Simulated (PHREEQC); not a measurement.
Part of a PHREEQC output (ion-association model, wateq4f.dat) (species under 1e-09 mol/kgw left out):

```
Initial solution 1.

-----------------------------Solution composition------------------------------

	Elements           Molality       Moles

	C(4)              2.800e-01   2.800e-01
	Na                2.809e-01   2.809e-01

----------------------------Description of solution----------------------------

                                       pH  =   7.977      Charge balance
                                       pe  =   4.000
                        Activity of water  =   0.991
                 Ionic strength (mol/kgw)  =   2.622e-01
                       Mass of water (kg)  =   1.000e+00
                 Total alkalinity (eq/kg)  =   2.809e-01
                       Total CO2 (mol/kg)  =   2.800e-01
                       Temperature (°C)  =  20.00
                  Electrical balance (eq)  =   7.391e-11
 Percent error, 100*(Cat-|An|)/(Cat+|An|)  =   0.00
                               Iterations  =   6
                                  Total H  = 1.112827e+02
                                  Total O  = 5.634177e+01

----------------------------Distribution of species----------------------------

                                               Log       Log       Log    mole V
   Species          Molality    Activity  Molality  Activity     Gamma  cm³/mol

   OH-             9.287e-07   6.379e-07    -6.032    -6.195    -0.163     (0)
   H+              1.337e-08   1.055e-08    -7.874    -7.977    -0.103      0.00
   H2O             5.551e+01   9.908e-01     1.744    -0.004     0.000     18.05
C(4)          2.800e-01
   HCO3-           2.517e-01   1.841e-01    -0.599    -0.735    -0.136     (0)
   NaHCO3          1.853e-02   1.968e-02    -1.732    -1.706     0.026     (0)
   CO2             4.444e-03   4.720e-03    -2.352    -2.326     0.026     (0)
   NaCO3-          2.753e-03   2.014e-03    -2.560    -2.696    -0.136     (0)
   CO3-2           2.569e-03   7.352e-04    -2.590    -3.134    -0.543     (0)
Na            2.809e-01
   Na+             2.596e-01   1.901e-01    -0.586    -0.721    -0.135     (0)
   NaHCO3          1.853e-02   1.968e-02    -1.732    -1.706     0.026     (0)
   NaCO3-          2.753e-03   2.014e-03    -2.560    -2.696    -0.136     (0)

------------------------------Saturation indices-------------------------------

  Phase               SI** log IAP   log K(293 K,   1 atm)

  CO2(g)           -0.92     -2.33   -1.41  CO2
  H2(g)           -23.95    -27.08   -3.13  H2
  H2O(g)           -1.65     -0.00    1.64  H2O
  Nahcolite        -0.86     -1.46   -0.59  NaHCO3
  Natron           -3.11     -4.62   -1.51  Na2CO3:10H2O
  O2(g)           -37.01    -39.87   -2.85  O2
  Thermonatrite    -4.74     -4.58    0.16  Na2CO3:H2O
  Trona            -5.47     -6.04   -0.57  NaHCO3:Na2CO3:2H2O

**For a gas, SI = log10(fugacity). Fugacity = pressure * phi / 1 atm.
  For ideal gases, phi = 1.
```

Problem. What share of the C does its main species hold, and what mean charge does dissolved C carry?

Solution. HCO3- holds 90 % of the C; over all its species the charge per C is -0.93.

Precipitation was switched off in this run. Rows of some solids may be left out of the saturation table. The pe isn't typed and stays at its default of 4, so the indices of metals, sulfur and redox gases mean little.
